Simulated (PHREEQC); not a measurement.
Synthetic water in mmol/kgw, 25 °C, pH 8.05, pe 10.2: Na 80.6; K 17.6; Ca 10.7; Mg 25.4; Cl 130; S(6) 15.6; Alkalinity (meq/kgw) 0.254; F 0.157; Li 0.0179; Ba 0.02; Cu(2) 0.0566; Sr 0.0446.

Valence states are taken as typed.

Model: ion-association model, wateq4f.dat, run in PHREEQC.

Question: The ionic strength comes out as 0.192 mol/kgw. What activity coefficients do CaF+, SO4-2, HCO3-, Li+, MgHCO3+ get?

Answer: CaF+ 0.75, SO4-2 0.30, HCO3- 0.75, Li+ 0.76, MgHCO3+ 0.72.

No solid was allowed to form. Saturation is exceeded, for instance for Barite, Atacamite; the values hold only as long as no solid forms. Species that the database lacks are ignored. The database's constant for dissolved Cu(OH)2 is higher than later reviews accept.
